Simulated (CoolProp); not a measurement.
Properties of CF3OCH3 (HFE-143m) along the isotherm 245 K (Tc = 377.9 K, pc = 3.645 MPa, ω = 0.289).

Values from CoolProp's reference Helmholtz-energy equation of state, Akasaka 2012.

```tsv
p (MPa)	phase	Z	cp (kJ/(kg K))	cv (kJ/(kg K))	isothermal compressibility (1/MPa)	fugacity coefficient
0.0173	gas	0.9910	0.8195	0.7317	58.33	0.9911
0.0292	gas	0.9849	0.8265	0.7356	34.77	0.9850
0.0492	gas	0.9745	0.8386	0.7421	20.86	0.9748
0.14	liquid	0.005505	1.335	0.9193	0.002190	0.5665
0.237	liquid	0.009318	1.335	0.9194	0.002185	0.3359
0.399	liquid	0.01568	1.334	0.9196	0.002177	0.2008
0.674	liquid	0.02647	1.333	0.9198	0.002165	0.1202
1.14	liquid	0.04473	1.332	0.9202	0.002143	0.07235
1.92	liquid	0.07521	1.330	0.9208	0.002109	0.04429
3.24	liquid	0.1266	1.326	0.9219	0.002053	0.02764
```
